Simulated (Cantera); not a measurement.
Cantera with NASA thermochemical tables; ideal gases at 1 bar, condensed phases pure. Values are per mole of reaction as written; species without (g) are pure solids or liquids, kept so even where they would boil at 1 bar.

3 Ni3S2 + 3 H2S(g) + 2 N(g) = 9 NiS + 2 NH3(g), with ΔH° = -1117.6 kJ and ΔS° = -463.1 J/K at 300 K.

### Question
How far is the shortcut ΔG° ≈ ΔH°(300 K) − T·ΔS°(300 K) from the full temperature-dependent value at 598, 673, 748, 823, 898, 973, 1048, 1123, 1198 K?

### Answer
```csv
T (K),shortcut (kJ),full (kJ),difference (kJ),difference in log10 K,condensed phases
598,-840.6,-840.8,0.2,-0.02,"Ni3S2(s), NiS(s)"
673,-805.9,-808.2,2.3,-0.18,"Ni3S2(s), NiS(s)"
748,-771.2,-780.3,9.1,-0.64,"Ni3S2(s), NiS(s)"
823,-736.4,-752.3,15.9,-1.01,"Ni3S2(s), NiS(s)"
898,-701.7,-710.0,8.3,-0.48,"Ni3S2(s), NiS(s)"
973,-667.0,-665.9,-1.1,0.06,"Ni3S2(s), NiS(s)"
1048,-632.2,-621.4,-10.8,0.54,"Ni3S2(s), NiS(s)"
1123,-597.5,-573.2,-24.3,1.13,"Ni3S2(l), NiS(s)"
1198,-562.8,-524.0,-38.8,1.69,"Ni3S2(l), NiS(s)"
```
The shortcut ignores heat capacities and the phase changes listed.
